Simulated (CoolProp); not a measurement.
A single-stage vapour-compression cycle with the fluid: evaporating at 231.15 K (dew point), condensing at 276.15 K (bubble point), superheat 5 K, subcooling 5 K, compressor efficiency 0.6, no pressure losses. The same conditions are run with several fluids, on thermodynamics alone (safety and materials aside).

The numbers come from the reference Helmholtz-energy equation of state of each fluid (trans-2-butene: Lemmon 2005; isobutane: Bücker 2006; hydrogen chloride: Thol 2018; R124: de Vries 1995; 1-butene: Lemmon 2005; R143a: Lemmon and Jacobsen 2000) in CoolProp.

| fluid | cooling COP | pressure ratio | discharge temperature (K) | refrigerating effect (kJ/kg) | volumetric capacity (kJ/m³) |
|---|---|---|---|---|---|
| trans-2-butene | 2.74 | 7.94 | 326.4 | 363 | 145 |
| isobutane | 2.70 | 6.73 | 312.7 | [?] | 241 |
| hydrogen chloride | 2.39 | 3.93 | 404.6 | 321 | [?] |
| R124 | [?] | 7.71 | 314.6 | [?] | 234 |
| 1-butene | 2.72 | 7.33 | 325.8 | 346 | 196 |
| R143a | 2.59 | 5.27 | 317.3 | 171 | 997 |

Some entries are withheld; supply them.


- isobutane, refrigerating effect (kJ/kg): 310
- hydrogen chloride, volumetric capacity (kJ/m³): 4720
- R124, cooling COP: 2.68
- R124, refrigerating effect (kJ/kg): 141
